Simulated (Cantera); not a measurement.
Reactions in the system Ca-F-N

Source: NASA polynomial tables (part measured, part estimated), evaluated in Cantera. Values are per mole of reaction as written; species without (g) are pure solids or liquids, kept so even where they would boil at 1 bar.

3 CaF₂ + 2 N(g) ⇌ 3 Ca + 2 NF₃(g)

| T (K) | ΔH° (kJ) | ΔS° (J/K) | ΔG° (kJ) | log10 K | condensed phases |
|---|---|---|---|---|---|
| 775 | 2448.7 | 92.4 | 2377.1 | -160.21 | CaF₂(s), Ca(s) |
| 925 | 2441.1 | 83.5 | 2363.9 | -133.49 | CaF₂(s), Ca(s) |
| 1075 | 2433.0 | 75.4 | 2352.0 | -114.28 | CaF₂(s), Ca(s) |
| 1225 | 2450.8 | 91.5 | 2338.7 | -99.72 | CaF₂(s), Ca(l) |
| 1375 | 2441.3 | 84.2 | 2325.5 | -88.34 | CaF₂(s), Ca(l) |
| 1525 | 2410.3 | 62.7 | 2314.7 | -79.28 | CaF₂(s), Ca(l) |
| 1675 | 2390.4 | 50.3 | 2306.2 | -71.92 | CaF₂(s), Ca(l) |
| 1825 | 2291.5 | -8.1 | 2306.2 | -66.01 | CaF₂(l), Ca(l) |
| 1975 | 2283.1 | -12.5 | 2307.7 | -61.03 | CaF₂(l), Ca(l) |
| 2125 | 2274.9 | -16.5 | 2309.9 | -56.78 | CaF₂(l), Ca(l) |
| 2275 | 2266.9 | -20.1 | 2312.7 | -53.10 | CaF₂(l), Ca(l) |
